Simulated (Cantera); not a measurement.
Source: NASA polynomial tables (part measured, part estimated), evaluated in Cantera. Values are per mole of reaction as written; species without (g) are pure solids or liquids, kept so even where they would boil at 1 bar.

### Question
Between 1225 and 1825 K, where is each reaction favourable under standard conditions?
- 6 CrN + 8 CrO3(g) = 7 Cr2O3 + 3 N2O(g)

### Answer
- 6 CrN + 8 CrO3(g) = 7 Cr2O3 + 3 N2O(g): ΔG° is -3364 kJ at 1225 K and -2797 kJ at 1825 K; it stays negative (K > 1). ΔH° is -4480 kJ and ΔS° -922 J/K at 1825 K.
